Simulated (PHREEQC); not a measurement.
Part of a PHREEQC output (ion-association model, wateq4f.dat) (species under 1e-09 mol/kgw left out):

```
Initial solution 1.

-----------------------------Solution composition------------------------------

	Elements           Molality       Moles

	Cl                8.700e-02   8.700e-02
	Li                9.200e-02   9.200e-02
	Na                5.800e-03   5.800e-03
	S(6)              4.890e-02   4.890e-02

----------------------------Description of solution----------------------------

                                       pH  =   1.342      Charge balance
                                       pe  =   4.000
                        Activity of water  =   0.995
                 Ionic strength (mol/kgw)  =   1.686e-01
                       Mass of water (kg)  =   1.000e+00
                 Total alkalinity (eq/kg)  =  -8.700e-02
                       Temperature (°C)  =  25.00
                  Electrical balance (eq)  =  -6.451e-10
 Percent error, 100*(Cat-|An|)/(Cat+|An|)  =  -0.00
                               Iterations  =   8
                                  Total H  = 1.110994e+02
                                  Total O  = 5.570182e+01

----------------------------Distribution of species----------------------------

                                               Log       Log       Log    mole V
   Species          Molality    Activity  Molality  Activity     Gamma  cm³/mol

   H+              5.662e-02   4.554e-02    -1.247    -1.342    -0.095      0.00
   H2O             5.551e+01   9.951e-01     1.744    -0.002     0.000     18.07
Cl            8.700e-02
   Cl-             8.700e-02   6.307e-02    -1.060    -1.200    -0.140     (0)
Li            9.200e-02
   Li+             8.996e-02   6.891e-02    -1.046    -1.162    -0.116     (0)
   LiSO4-          2.039e-03   1.529e-03    -2.690    -2.816    -0.125     (0)
Na            5.800e-03
   Na+             5.657e-03   4.258e-03    -2.247    -2.371    -0.123     (0)
   NaSO4-          1.434e-04   1.085e-04    -3.844    -3.965    -0.121     (0)
S(6)          4.890e-02
   HSO4-           3.038e-02   2.251e-02    -1.517    -1.648    -0.130     (0)
   SO4-2           1.634e-02   5.083e-03    -1.787    -2.294    -0.507     (0)
   LiSO4-          2.039e-03   1.529e-03    -2.690    -2.816    -0.125     (0)
   NaSO4-          1.434e-04   1.085e-04    -3.844    -3.965    -0.121     (0)

------------------------------Saturation indices-------------------------------

  Phase               SI** log IAP   log K(298 K,   1 atm)

  H2(g)           -10.68    -13.83   -3.15  H2
  H2O(g)           -1.51     -0.00    1.51  H2O
  Halite           -5.15     -3.57    1.58  NaCl
  Mirabilite       -5.94     -7.06   -1.11  Na2SO4:10H2O
  O2(g)           -61.83    -64.72   -2.89  O2
  Thenardite       -6.86     -7.04   -0.18  Na2SO4

**For a gas, SI = log10(fugacity). Fugacity = pressure * phi / 1 atm.
  For ideal gases, phi = 1.
```

### Question
What share of the S does its main species hold, and what mean charge does dissolved S carry?

### Answer
HSO4- holds 62 % of the S; over all its species the charge per S is -1.33.

Precipitation was switched off in this run. Rows of some solids may be left out of the saturation table. The pe isn't typed and stays at its default of 4, so the indices of metals, sulfur and redox gases mean little.
